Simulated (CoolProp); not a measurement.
A single-stage vapour-compression cycle with the fluid: evaporating at 287.15 K (dew point), condensing at 314.15 K (bubble point), superheat 2 K, subcooling 0 K, compressor efficiency 0.8, no pressure losses. The same conditions are run with several fluids, on thermodynamics alone (safety and materials aside).

Values from CoolProp's reference Helmholtz-energy equation of state of each fluid (the fluoroketone C6F12O (FK-5-1-12): McLinden 2015; hydrogen sulfide: Lemmon 2006; n-perfluorobutane: Gao 2022; R1234yf: Lemmon 2022; R22: Kamei 1995; R1224YDZ: Akasaka 2023).

```
fluid                                cooling COP  pressure ratio  discharge temperature (K)  refrigerating effect (kJ/kg)  volumetric capacity (kJ/m³)
-----------------------------------  -----------  --------------  -------------------------  ----------------------------  ---------------------------
the fluoroketone C6F12O (FK-5-1-12)         6.95            3.05                      314.1                          69.7                          233
hydrogen sulfide                            7.17            1.92                      350.1                           379                         9600
n-perfluorobutane                           6.62            2.34                      314.1                          62.8                         1240
R1234yf                                     7.00            2.11                      317.0                           118                         3190
R22                                         7.24            2.05                      332.5                           160                         5140
R1224YDZ                                    7.57            2.57                      317.0                           140                          890
```

The compression ends wet for: the fluoroketone C6F12O (FK-5-1-12); n-perfluorobutane.
